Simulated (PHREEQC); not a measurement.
1.3 mol of Quartz (SiO2) reacts with 1 kg of water at 60 °C by the database's rate law, with 3.2 m² per mol, salt factor 1. O2 is buffered at 0.21 atm. The system is closed to CO2. Precipitation was switched off in this run.

Base run: PHREEQC, ion-association model, phreeqc.dat. Each further column changes one thing. The table gives pH.

```json
[
 {"time (s)": "187500", "base": "6.51", "surface area ten times larger": "6.50", "temperature from 60 to 75 °C": "6.34"},
 {"time (s)": "562500", "base": "6.51", "surface area ten times larger": "6.49", "temperature from 60 to 75 °C": "6.34"},
 {"time (s)": "750000", "base": "6.51", "surface area ten times larger": "6.48", "temperature from 60 to 75 °C": "6.34"},
 {"time (s)": "1120000", "base": "6.50", "surface area ten times larger": "6.47", "temperature from 60 to 75 °C": "6.33"},
 {"time (s)": "1500000", "base": "6.50", "surface area ten times larger": "6.47", "temperature from 60 to 75 °C": "6.33"},
 {"time (s)": "1690000", "base": "6.50", "surface area ten times larger": "6.46", "temperature from 60 to 75 °C": "6.33"},
 {"time (s)": "2060000", "base": "6.50", "surface area ten times larger": "6.45", "temperature from 60 to 75 °C": "6.33"},
 {"time (s)": "2440000", "base": "6.50", "surface area ten times larger": "6.45", "temperature from 60 to 75 °C": "6.32"},
 {"time (s)": "2620000", "base": "6.50", "surface area ten times larger": "6.44", "temperature from 60 to 75 °C": "6.32"},
 {"time (s)": "3000000", "base": "6.50", "surface area ten times larger": "6.44", "temperature from 60 to 75 °C": "6.32"}
]
```

Constants without temperature data keep their 25 °C values here.
